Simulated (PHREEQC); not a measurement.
PHREEQC input (ion-association model, phreeqc.dat):

```
SOLUTION 1
  temp 25
  units mol/kgw
  pH 7 charge
  Br 0.2
  Li 0.2
  Cl 0.05022
  Sr 0.025
  Mg 0.00011
END
```

Output (species under 1e-08 mol/kgw left out):

```
Initial solution 1.

-----------------------------Solution composition------------------------------

	Elements           Molality       Moles

	Br                2.000e-01   2.000e-01
	Cl                5.022e-02   5.022e-02
	Li                2.000e-01   2.000e-01
	Mg                1.100e-04   1.100e-04
	Sr                2.500e-02   2.500e-02

----------------------------Description of solution----------------------------

                                       pH  =   6.958      Charge balance
                                       pe  =   4.000
    Specific Conductance (µS/cm,  25°C)  = 22119
                        Density (g/cm³)  =   1.01295
                               Volume (L)  =   1.00828
                        Activity of water  =   0.992
                 Ionic strength (mol/kgw)  =   2.753e-01
                       Mass of water (kg)  =   1.000e+00
                 Total alkalinity (eq/kg)  =  -2.570e-18
                       Temperature (°C)  =  25.00
                  Electrical balance (eq)  =  -2.922e-13
 Percent error, 100*(Cat-|An|)/(Cat+|An|)  =  -0.00
                               Iterations  =   4
                                  Total H  = 1.110124e+02
                                  Total O  = 5.550622e+01

----------------------------Distribution of species----------------------------

                                               Log       Log       Log    mole V
   Species          Molality    Activity  Molality  Activity     Gamma  cm³/mol

   H+              1.402e-07   1.101e-07    -6.853    -6.958    -0.105      0.00
   OH-             1.339e-07   9.117e-08    -6.873    -7.040    -0.167     -3.34
   H2O             5.551e+01   9.919e-01     1.744    -0.004     0.000     18.07
Br            2.000e-01
   Br-             2.000e-01   1.332e-01    -0.699    -0.875    -0.176     25.00
Cl            5.022e-02
   Cl-             5.022e-02   3.475e-02    -1.299    -1.459    -0.160     18.53
Li            2.000e-01
   Li+             2.000e-01   1.477e-01    -0.699    -0.831    -0.132     -0.96
Mg            1.100e-04
   Mg+2            1.100e-04   3.523e-05    -3.959    -4.453    -0.494    -20.81
Sr            2.500e-02
   Sr+2            2.500e-02   7.410e-03    -1.602    -2.130    -0.528    -16.85

------------------------------Saturation indices-------------------------------

  Phase               SI** log IAP   log K(298 K,   1 atm)

  H2(g)           -21.97    -25.07   -3.10  H2
  H2O(g)           -1.51     -0.00    1.50  H2O
  O2(g)           -39.36    -42.25   -2.89  O2

**For a gas, SI = log10(fugacity). Fugacity = pressure * phi / 1 atm.
  For ideal gases, phi = 1.
```

Precipitation was switched off in this run. Rows of some solids may be left out of the saturation table. The pe isn't typed and stays at its default of 4, so the indices of metals, sulfur and redox gases mean little.
